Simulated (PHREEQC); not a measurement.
Predominance of As at 10 °C: total As 7e-05 mol/kgw, C(4) 0.041, in an inert sodium salt; pH is set by adding NaOH or an inert acid, and the ionic strength runs from 0.13 to 0.26 mol/kgw over the map. No CO2 enters from the air. The second axis is pe, inside the stability field of water, with full redox equilibrium; C(-4) is shut off. Solids allowed: Arsenolite, As_native. Others were left out.  Each point names the form that holds most of the As.

Equilibrium calculation in PHREEQC: ion-association model, wateq4f.dat.

Question: At pe = 11, how does the predominant form change with pH (grid from 1 to 10, step 1)?

Answer: H3AsO4 (aq) at pH 1 to 2; H2AsO4- at pH 3 to 6; HAsO4-2 at pH 7 to 10.

Question: At pe = 5, how does the predominant form change with pH (grid from 1 to 13, step 1)?

Answer: H3AsO3 (aq) at pH 1 to 4; H2AsO4- at pH 5 to 6; HAsO4-2 at pH 7 to 11; AsO4-3 at pH 12 to 13.

Phases and species missing from the database can't appear, and slow reactions may keep a real system off this map. At this temperature some constants are extrapolated from 25 °C, and those without enthalpy data are left unchanged.
